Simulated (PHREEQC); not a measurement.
Part of a PHREEQC output (ion-association model, phreeqc.dat) (species under 1e-09 mol/kgw left out):

```
Initial solution 1.

-----------------------------Solution composition------------------------------

	Elements           Molality       Moles

	Cl                7.517e-02   7.517e-02
	Cu(2)             8.700e-05   8.700e-05
	Fe(3)             2.500e-02   2.500e-02
	S(6)              9.000e-02   9.000e-02

----------------------------Description of solution----------------------------

                                       pH  =   1.047      Charge balance
                                       pe  =   4.000
    Specific Conductance (µS/cm,  53°C)  = 66335
                        Density (g/cm³)  =   0.99545
                               Volume (L)  =   1.01753
                        Activity of water  =   0.995
                 Ionic strength (mol/kgw)  =   1.742e-01
                       Mass of water (kg)  =   1.000e+00
                 Total alkalinity (eq/kg)  =  -2.300e-01
                       Temperature (°C)  =  53.00
                  Electrical balance (eq)  =   3.673e-13
 Percent error, 100*(Cat-|An|)/(Cat+|An|)  =   0.00
                               Iterations  =  16
                                  Total H  = 1.111929e+02
                                  Total O  = 5.586643e+01

----------------------------Distribution of species----------------------------

                                               Log       Log       Log    mole V
   Species          Molality    Activity  Molality  Activity     Gamma  cm³/mol

   H+              1.129e-01   8.972e-02    -0.947    -1.047    -0.100      0.00
   H2O             5.551e+01   9.953e-01     1.744    -0.002     0.000     18.26
Cl            7.517e-02
   Cl-             7.280e-02   5.199e-02    -1.138    -1.284    -0.146     18.65
   FeCl+2          2.182e-03   6.444e-04    -2.661    -3.191    -0.530     (0)
   FeCl2+          9.017e-05   6.647e-05    -4.045    -4.177    -0.132     (0)
   CuCl+           1.354e-05   9.712e-06    -4.868    -5.013    -0.144     -3.91
   CuCl2           3.435e-07   3.576e-07    -6.464    -6.447     0.017     54.16
   FeCl3           3.320e-07   3.455e-07    -6.479    -6.462     0.017     (0)
Cu(2)         8.700e-05
   Cu+2            6.119e-05   1.982e-05    -4.213    -4.703    -0.490    -26.17
   CuCl+           1.354e-05   9.712e-06    -4.868    -5.013    -0.144     -3.91
   CuSO4           1.193e-05   1.242e-05    -4.923    -4.906     0.017     15.57
   CuCl2           3.435e-07   3.576e-07    -6.464    -6.447     0.017     54.16
Fe(3)         2.500e-02
   FeSO4+          1.229e-02   9.059e-03    -1.910    -2.043    -0.132     (0)
   FeHSO4+2        8.031e-03   2.419e-03    -2.095    -2.616    -0.521     (0)
   FeCl+2          2.182e-03   6.444e-04    -2.661    -3.191    -0.530     (0)
   Fe+3            1.440e-03   1.823e-04    -2.842    -3.739    -0.897     (0)
   Fe(SO4)2-       7.603e-04   5.632e-04    -3.119    -3.249    -0.130     (0)
   FeOH+2          1.995e-04   5.893e-05    -3.700    -4.230    -0.530     (0)
   FeCl2+          9.017e-05   6.647e-05    -4.045    -4.177    -0.132     (0)
   Fe2(OH)2+4      3.943e-06   3.246e-08    -5.404    -7.489    -2.085     (0)
   Fe(OH)2+        7.677e-07   5.714e-07    -6.115    -6.243    -0.128     (0)
   FeCl3           3.320e-07   3.455e-07    -6.479    -6.462     0.017     (0)
S(6)          9.000e-02
   HSO4-           5.930e-02   4.393e-02    -1.227    -1.357    -0.130     41.76
   FeSO4+          1.229e-02   9.059e-03    -1.910    -2.043    -0.132     (0)
   SO4-2           8.848e-03   2.572e-03    -2.053    -2.590    -0.537     17.97
   FeHSO4+2        8.031e-03   2.419e-03    -2.095    -2.616    -0.521     (0)
   Fe(SO4)2-       7.603e-04   5.632e-04    -3.119    -3.249    -0.130     (0)
   CuSO4           1.193e-05   1.242e-05    -4.923    -4.906     0.017     15.57

------------------------------Saturation indices-------------------------------

  Phase               SI** log IAP   log K(326 K,   1 atm)

  Fe(OH)3(a)       -5.50     -0.60    4.89  Fe(OH)3
  Goethite          1.31     -0.60   -1.91  FeOOH
  H2(g)           -10.22    -13.35   -3.14  H2
  H2O(g)           -0.85     -0.00    0.85  H2O
  Hematite          4.75     -1.20   -5.95  Fe2O3
  O2(g)           -54.37    -57.41   -3.04  O2

**For a gas, SI = log10(fugacity). Fugacity = pressure * phi / 1 atm.
  For ideal gases, phi = 1.
```

Question: What share of the S does its main species hold, and what mean charge does dissolved S carry?

Answer: HSO4- holds 66 % of the S; over all its species the charge per S is -0.55.

This is a speciation only: nothing precipitates in the calculation. Examples of supersaturated solids here: Hematite (slow to form), Goethite (slow to form). Others may be too. Away from 25 °C the constants follow the database's enthalpies or fits; those with neither stay at their 25 °C values. Rows of some solids may be left out of the saturation table. The pe isn't typed and stays at its default of 4, so the indices of metals, sulfur and redox gases mean little. The printed conductance leaves out ions that have no diffusion coefficient in the database. Solids whose constants lack an enthalpy keep their 25 °C log K in the table.
